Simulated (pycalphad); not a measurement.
Source of the numbers: pycalphad with the COST 507 light-alloy database (1999); pressure 1 atm. The data set is of 1999 and partly superseded. Not assessed as a whole: an extrapolation from subsystems, which can miss ternary compounds.

Task: How does the equilibrium phase assembly of Al-14.83Cu-1.93Si (at.%) change on cooling from 1577 °C to 227 °C?

Result: 
```
T (°C)                  phases above                      phases below
------  ----------------------------  --------------------------------
554.7                         LIQUID                   FCC_A1 + LIQUID
537.9                FCC_A1 + LIQUID      ALCU_THETA + FCC_A1 + LIQUID
512.1   ALCU_THETA + FCC_A1 + LIQUID  ALCU_THETA + DIAMOND_A4 + FCC_A1
```
Changes were sought between steps of 50 K, so a narrower field can be missed.

Database names, with the compositions (at.%) that they take in these runs: ALCU_THETA: Al 67 Cu 32. FCC_A1 is fcc; DIAMOND_A4 is diamond (Si).
